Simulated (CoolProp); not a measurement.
The fluid at 298.15 K and 0.0138 MPa flows at 16 m/s in a round tube of 25 mm bore and 1.5 µm roughness, fully developed (64/Re and Nu = 3.66 if laminar; Colebrook and Gnielinski if turbulent). The same conditions are run with several fluids, on thermodynamics alone (safety and materials aside).

Computed with CoolProp (reference Helmholtz-energy equation of state of each fluid (methanol: de Reuck 1993; R410A: Lemmon 2003; CH2F2 (R32): Tillner-Roth 1997; R1234yf: Lemmon 2022)). Blends and air are pseudo-pure fits.

Problem. Rank methanol, R410A, CH2F2 (R32), R1234yf by Reynolds number, highest first.

Solution. R1234yf (20600), R410A (12600), CH2F2 (R32) (8680), methanol (7530)

```json
[
 {"fluid": "methanol", "Darcy friction factor": "0.0334", "pressure drop (Pa/m)": "31.0", "heat-transfer coefficient (W/(m² K))": "20.5", "mass flow (kg/h)": "5.13"},
 {"fluid": "R410A", "Darcy friction factor": "0.0292", "pressure drop (Pa/m)": "60.5", "heat-transfer coefficient (W/(m² K))": "19.8", "mass flow (kg/h)": "11.4"},
 {"fluid": "CH2F2 (R32)", "Darcy friction factor": "0.0322", "pressure drop (Pa/m)": "47.8", "heat-transfer coefficient (W/(m² K))": "15.2", "mass flow (kg/h)": "8.20"},
 {"fluid": "R1234yf", "Darcy friction factor": "0.0258", "pressure drop (Pa/m)": "84.2", "heat-transfer coefficient (W/(m² K))": "31.1", "mass flow (kg/h)": "18.0"}
]
```

Transport values come from each fluid's own correlations; those of CH2F2 (R32), R1234yf are estimates that may be off by 10 % or more.
